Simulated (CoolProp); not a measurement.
A single-stage vapour-compression cycle with the fluid: evaporating at 320.15 K (dew point), condensing at 371.15 K (bubble point), superheat 10 K, subcooling 0 K, compressor efficiency 0.6, no pressure losses. The same conditions are run with several fluids, on thermodynamics alone (safety and materials aside).

Computed with CoolProp (reference Helmholtz-energy equation of state of each fluid (n-perfluorohexane: Gao 2022; n-perfluoropentane: Gao 2022; chloromethane (R40): Thol 2014; isopentane: Lemmon 2006; R1336mzz(Z): McLinden 2020)).

### Question
Rank n-perfluorohexane, n-perfluoropentane, chloromethane (R40), isopentane, R1336mzz(Z) by cooling COP, highest first.

### Answer
chloromethane (R40) (2.84), isopentane (2.81), R1336mzz(Z) (2.73), n-perfluorohexane (2.10), n-perfluoropentane (1.94)

```csv
fluid,pressure ratio,discharge temperature (K),refrigerating effect (kJ/kg),volumetric capacity (kJ/m³)
n-perfluorohexane,4.76,371.1,38.6,352
n-perfluoropentane,3.96,371.1,35.0,740
chloromethane (R40),2.99,441.4,263,5870
isopentane,3.68,378.2,216,1140
R1336mzz(Z),4.15,378.0,99.6,1030
```

The compression ends wet for: n-perfluorohexane; n-perfluoropentane.
